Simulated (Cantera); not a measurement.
A Cantera script and what it prints.

```python
import numpy as np
import cantera as ct

gas_names = """
    C CN CO CO2 C2 CCN CNC C2N2 C2O C3 C3O2 C4 C4N2 C5 N NCO NO NO2 NO3 N2 N2O O O2 O3 Si SiC SiC2 SiN
    SiO SiO2 Si2 Si2C Si2N Si3
""".split()
cond_names = """
    C(gr) Si(cr) Si(L) SiC(b) SiO2(Lqz) SiO2(hqz) SiO2(L) Si2N2O(s) Si3N4(a)
""".split()


# ... load() reads the species with a 1 bar reference pressure and builds the phases ...
atoms = {
    'SiC': {'Si': 1, 'C': 1},
    'CO2': {'C': 1, 'O': 2},
    'N2': {'N': 2},
}
top_T = {'C(gr)': 4500, 'SiC(b)': 3050, 'Si2N2O(s)': 2100, 'Si3N4(a)': 2400}  # K; cautious upper limits of use, not melting points


# ... equilibrate(T, P, feed) seeds the gas with the atoms and calls Mixture.equilibrate('TP', solver="vcs", rtol=1e-11, max_steps=5000) ...
results = []
feed = {'SiC': 1, 'CO2': 0.049, 'N2': 120}  # mol
T = 1475  # K
P = 1000  # Pa
mix = equilibrate(T, P, feed)
results.append((T, P, feed, dict(zip(mix.species_names, mix.species_moles))))
print(gas.report(threshold=1e-06))
for i in range(1, mix.n_phases):
    print(f"{mix.phase(i).name:16s} {mix.phase_moles(i):12.5e} mol")
```

Output:

```
       temperature   1475 K
          pressure   1000 Pa
           density   0.0022843 kg/m^3
  mean mol. weight   28.014 kg/kmol
   phase of matter   gas

                          1 kg             1 kmol
                     ---------------   ---------------
          enthalpy        1.3359e+06        3.7425e+07  J
   internal energy        8.9817e+05        2.5161e+07  J
           entropy            9981.1        2.7961e+05  J/K
    Gibbs function       -1.3386e+07         -3.75e+08  J
 heat capacity c_p            1238.1             34685  J/K
 heat capacity c_v            941.34             26371  J/K

                      mass frac. Y      mole frac. X     chem. pot. / RT
                     ---------------   ---------------   ---------------
                CO        0.00067745        0.00067755           -47.626
                N2           0.99931           0.99931           -30.566
               SiO        1.2434e-05        7.9013e-06           -53.143
     [  +31 minor]         1.284e-08        1.1756e-08

C(gr)             0.00000e+00 mol
Si(cr)            0.00000e+00 mol
SiC(b)            9.67649e-01 mol
SiO2(hqz)         0.00000e+00 mol
Si2N2O(s)         1.57005e-02 mol
Si3N4(a)          0.00000e+00 mol
```

Cantera equilibrium calculation (NASA polynomials, part measured and part estimated; ideal gas, pure solids and liquids). N2 is the only nitrogen source here; it is nearly inert below about 1500 K, so the nitride shown seldom forms there in practice. Mutual solubility and eutectic melting of coexisting phases are not modelled.
